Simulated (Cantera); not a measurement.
An adiabatic, constant-volume homogeneous reactor starts with 2.26 % C2H4, 20.5 % O2, 77.2 % N2, equivalence ratio 0.33, at 1625 K and 11.0 bar.

Cantera simulation using GRI-Mech 3.0 (53 species, 325 reactions); the numbers are that mechanism's predictions, not measurements. GRI-Mech 3.0 was tuned for natural gas; its chemistry of ethylene as a main component is partial and can be far from experiment.

### Question
Predict: time of steepest temperature rise; temperature at 0.400 s; equilibrium temperature; x(O2) at 0.400 s; x(CO) at 0.400 s.

### Answer
time of steepest temperature rise: 3.90 µs
temperature at 0.400 s: 2525 K
equilibrium temperature: 2525 K
x(O2) at 0.400 s: 0.127 (gas-phase equilibrium 0.127)
x(CO) at 0.400 s: 0.00126 (gas-phase equilibrium 0.00126)
